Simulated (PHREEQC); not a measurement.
Dissolve 0.0015 mol SrCl2, 0.052 mol Na2SO4 and 5.9e-05 mol H4SiO4 per kg of water at 25 °C. Closed to the air; pH follows from the charge balance.

Model: ion-association model, wateq4f.dat, run in PHREEQC.

| quantity | before | after |
|---|---|---|
| pH | 7.04 | 7.01 |
| ionic strength (mol/kgw) | 0.143 | 0.00160 |
| SO4-2 (mol/kgw) | 0.0442 | 0.000517 |
| NaSO4- (mol/kgw) | 0.00704 | 2.25e-6 |
| Sr+2 (mol/kgw) | 0.000759 | 1.40e-5 |
| SI of Quartz (SiO2) | -0.23 | -2.25 |
| SI of Celestite (SrSO4) | +1.23 | -1.66 |

### Question
What was changed between the two runs?
A. Na2SO4 from 0.052 to 0.0104 mol/kgw
B. temperature from 25 to 60 °C
C. SrCl2 from 0.0015 to 0.00225 mol/kgw
D. SrCl2 from 0.0015 to 0.00165 mol/kgw
E. diluted 100-fold with water

### Answer
E, diluted 100-fold with water

This is a speciation only: nothing precipitates in the calculation. Some of these states are supersaturated (in Celestite, for instance).
